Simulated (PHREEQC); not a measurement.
Part of a PHREEQC output (ion-association model, wateq4f.dat) (species under 1e-09 mol/kgw left out):

```
Initial solution 1.

-----------------------------Solution composition------------------------------

	Elements           Molality       Moles

	Cl                2.600e-01   2.600e-01
	F                 6.036e-02   6.036e-02
	Si                7.200e-04   7.200e-04
	Tma               4.100e-05   4.100e-05

----------------------------Description of solution----------------------------

                                       pH  =   0.686      Charge balance
                                       pe  =   4.000
                        Activity of water  =   0.990
                 Ionic strength (mol/kgw)  =   2.624e-01
                       Mass of water (kg)  =   1.000e+00
                 Total alkalinity (eq/kg)  =  -3.203e-01
                       Temperature (°C)  =  25.00
                  Electrical balance (eq)  =  -5.333e-13
 Percent error, 100*(Cat-|An|)/(Cat+|An|)  =  -0.00
                               Iterations  =  16
                                  Total H  = 1.113299e+02
                                  Total O  = 5.550622e+01

----------------------------Distribution of species----------------------------

                                               Log       Log       Log    mole V
   Species          Molality    Activity  Molality  Activity     Gamma  cm³/mol

   H+              2.617e-01   2.060e-01    -0.582    -0.686    -0.104      0.00
   H2O             5.551e+01   9.903e-01     1.744    -0.004     0.000     18.07
Cl            2.600e-01
   Cl-             2.600e-01   1.797e-01    -0.585    -0.746    -0.160     (0)
F             6.036e-02
   HF              4.468e-02   4.746e-02    -1.350    -1.324     0.026     (0)
   H2F2            5.527e-03   5.871e-03    -2.258    -2.231     0.026     (0)
   SiF6-2          7.200e-04   1.949e-04    -3.143    -3.710    -0.568     (0)
   F-              2.244e-04   1.536e-04    -3.649    -3.813    -0.164     (0)
   HF2-            4.086e-05   2.798e-05    -4.389    -4.553    -0.164     (0)
Si            7.200e-04
   SiF6-2          7.200e-04   1.949e-04    -3.143    -3.710    -0.568     (0)
   H4SiO4          4.921e-09   5.228e-09    -8.308    -8.282     0.026     (0)
Tma           4.100e-05
   Tma+            4.100e-05   2.862e-05    -4.387    -4.543    -0.156     (0)

------------------------------Saturation indices-------------------------------

  Phase               SI** log IAP   log K(298 K,   1 atm)

  Chalcedony       -4.72     -8.27   -3.55  SiO2
  Cristobalite     -4.69     -8.27   -3.59  SiO2
  H2(g)            -9.37    -12.52   -3.15  H2
  H2O(g)           -1.51     -0.00    1.51  H2O
  O2(g)           -64.45    -67.34   -2.89  O2
  Quartz           -4.29     -8.27   -3.98  SiO2
  Silicagel        -5.26     -8.27   -3.02  SiO2
  SiO2(a)          -5.56     -8.27   -2.71  SiO2

**For a gas, SI = log10(fugacity). Fugacity = pressure * phi / 1 atm.
  For ideal gases, phi = 1.
```

### Question
What share of the F does its main species hold, and what mean charge does dissolved F carry?

### Answer
HF holds 74 % of the F; over all its species the charge per F is -0.03.

This is a speciation only: nothing precipitates in the calculation. (CH3)4N+ isn't in the database: it is added as a free cation with an ion size of 4 Å. wateq4f.dat counts part of the HF as a dimer, H2F2, which phreeqc.dat doesn't know; its constant is uncertain. SiF6-2 is the database's only silicon fluoride. Rows of some solids may be left out of the saturation table. The pe isn't typed and stays at its default of 4, so the indices of metals, sulfur and redox gases mean little.
